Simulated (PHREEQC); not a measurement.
0.093 g of hydrous ferric oxide (600 m²/g; 0.2 weak and 0.005 strong sites per Fe, Dzombak-Morel constants, diffuse double layer) in 1 kg of water with 0.3 mol/kgw of an inert sodium salt and 3.2e-05 mol NaF and 0.00021 mol PbCl2, at 25 °C; the pH is set by adding NaOH or the inert anion's acid. O2 is buffered at 0.21 atm. The system is closed to CO2. Nothing may precipitate in this run.

Base run: PHREEQC, ion-association model, wateq4f.dat. Each further column changes one thing. The table gives Pb sorbed (%).

```tsv
pH	base	no electrostatic term (-no_edl)	background salt from 0.3 to 0.03 mol/kgw	oxide from 0.093 to 0.46 g/kgw
4	2.4	2.4	2.4	___
4.67	3.5	3.8	___	16.7
5.33	15.0	20.6	14.6	___
6	48.5	67.6	40.2	91.7
6.67	70.1	91.7	57.4	99.2
7.33	78.9	97.9	___	___
8	80.5	___	65.3	100.0
8.67	76.4	99.5	61.8	100.0
9.33	69.0	98.9	58.0	100.0
10	61.7	95.4	54.8	100.0
10.67	54.3	75.4	52.1	100.0
11.33	45.0	12.3	48.8	99.8
12	25.8	2.3	___	85.1
```

**Question.** Fill in the missing entries.

**Answer.** 
- 4, oxide from 0.093 to 0.46 g/kgw: 11.6
- 4.67, background salt from 0.3 to 0.03 mol/kgw: 3.7
- 5.33, oxide from 0.093 to 0.46 g/kgw: 50.7
- 7.33, background salt from 0.3 to 0.03 mol/kgw: 64.7
- 7.33, oxide from 0.093 to 0.46 g/kgw: 99.9
- 8, no electrostatic term (-no_edl): 99.3
- 12, background salt from 0.3 to 0.03 mol/kgw: 39.8

In at least one series the solution becomes supersaturated in solids that the run did not let form, among them Litharge.
